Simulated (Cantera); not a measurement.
# Dilute partial oxidation

An isothermal, constant-pressure homogeneous reactor starts with 0.0975 % CH2O, 0.0929 % O2, 99.8 % N2, at 948 K and 2.07 atm.

Detailed kinetics in Cantera: GRI-Mech 3.0 (53 species, 325 reactions). Below about 1000 K GRI-Mech 3.0 lacks low-temperature oxidation paths.

```
t (s)       x CH2O      x O2   x HCN  x C2H6     x HCO    x H2O2  x C2H4
--------  --------  --------  ------  ------  --------  --------  ------
0.000100  0.000975  0.000929  <1e-12  <1e-12  5.11e-12  2.82e-12  <1e-12
0.000305  0.000975  0.000929  <1e-12  <1e-12  5.62e-12  2.87e-11  <1e-12
0.000931  0.000975  0.000929  <1e-12  <1e-12  7.15e-12  2.74e-10  <1e-12
0.00284   0.000975  0.000929  <1e-12  <1e-12  1.27e-11   2.54e-9  <1e-12
0.00867   0.000975  0.000929  <1e-12  <1e-12  4.18e-11   2.47e-8  <1e-12
0.0265    0.000972  0.000928  <1e-12  <1e-12  5.83e-10   5.31e-7  <1e-12
0.0807    0.000576  0.000837  <1e-12  <1e-12   1.71e-8   2.60e-5  <1e-12
0.246      1.72e-6  0.000691  <1e-12  <1e-12  2.45e-11   2.42e-7  <1e-12
0.752      2.58e-8  0.000658  <1e-12  <1e-12  2.31e-12   1.53e-7  <1e-12
2.29      1.59e-11  0.000579  <1e-12  <1e-12  1.68e-12   1.13e-7  <1e-12
7.00      6.94e-12  0.000433  <1e-12  <1e-12  1.00e-12   5.46e-8  <1e-12
```
x: mole fraction; the columns are a selection and need not sum to one.

Equilibrium at this temperature and pressure: CH2O <1e-12, O2 <1e-12, HCN <1e-12, C2H6 <1e-12, HCO <1e-12, H2O2 <1e-12, C2H4 <1e-12 (gas phase only).
